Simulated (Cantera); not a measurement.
A closed system holds: 1 mol acetone, 0.23 mol CO2, 0.22 mol NH3, at 10.0 mbar.

Method: chemical equilibrium by Gibbs-energy minimisation in Cantera with the NASA 1993 tables (ideal gas, pure condensed phases). Candidate condensed phases: C, C6H6, C7H8, C8H18, H2O; 136 gas species. The feed counts by its element totals alone. Rates play no part. All values below are at 1150 K.

Base state: H2 0.679, CO 0.298, N2 0.0225, CH4 0.000108, H2O 9.49e-5, CO2 3.50e-5 (mole fractions); condensed: C(graphite).

What changes in the equilibrium state with this change: pressure from 10.0 mbar to 75.0 bar?


| species | before | after |
|---|---|---|
| H2 | 0.679 | 0.360 |
| CH4 | 0.000108 | 0.228 |
| H2O | 9.49e-5 | 0.179 |
| CO2 | 3.50e-5 | 0.0587 |
| CO | 0.298 | 0.141 |
| N2 | 0.0225 | 0.0326 |
| C2H6 | <1e-9 | 8.06e-5 |
| NH3 | 2.05e-7 | 0.000714 |
| C2H4 | 4.92e-9 | 1.04e-5 |
| C(graphite), mol | 1.77 | 1.80 |
The ideal-gas law is rough above about 30 bar.

What changes in the equilibrium state with this change: acetone replaced by C3H8?


```json
[
 {"species": "H2", "before": "0.679", "after": "0.883"},
 {"species": "CO", "before": "0.298", "after": "0.0939"},
 {"species": "N2", "before": "0.0225", "after": "0.0225"},
 {"species": "CH4", "before": "0.000108", "after": "0.000183"},
 {"species": "CO2", "before": "3.50e-5", "after": "3.47e-6"},
 {"species": "H2O", "before": "9.49e-5", "after": "3.89e-5"},
 {"species": "C(graphite), mol", "before": "1.77", "after": "2.77"}
]
```

What changes in the equilibrium state with this change: CO2 from 0.23 to 3.7 mol?


| species | before | after |
|---|---|---|
| CO | 0.298 | 0.554 |
| H2 | 0.679 | 0.267 |
| CO2 | 3.50e-5 | 0.107 |
| H2O | 9.49e-5 | 0.0611 |
| N2 | 0.0225 | 0.0108 |
| CH4 | 0.000108 | 1.90e-8 |
| C(graphite), mol | 1.77 | 0 |
